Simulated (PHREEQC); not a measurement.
Model water analysis in mg/L, 25 °C, pH 3.01, pe 10.5:

| constituent | mg/L |
|---|---|
| Na | 82.6 |
| K | 11.4 |
| Ca | 130 |
| Mg | 18.5 |
| Cl | 51.9 |
| S(6) as SO4 | 712 |
| Mn(2) | 0.239 |
| Fe(3) | 48.2 |
| Zn | 0.353 |

Cl is adjusted to close the charge balance.
Valence states are taken as typed.

All values are PHREEQC results (ion-association model, phreeqc.dat), not measurements.

Task: Give the saturation index SI = log(IAP/K) of Hematite (Fe2O3), Gypsum (CaSO4:2H2O), Fe(OH)3(a) (Fe(OH)3), Jarosite-K (KFe3(SO4)2(OH)6), Goethite (FeOOH), before anything precipitates. Which could form?

Result: Hematite +12.40; Gypsum -0.77; Fe(OH)3(a) -0.70; Jarosite-K +4.14; Goethite +5.20. Supersaturated: Hematite, Jarosite-K, Goethite. (pH 3.01.)
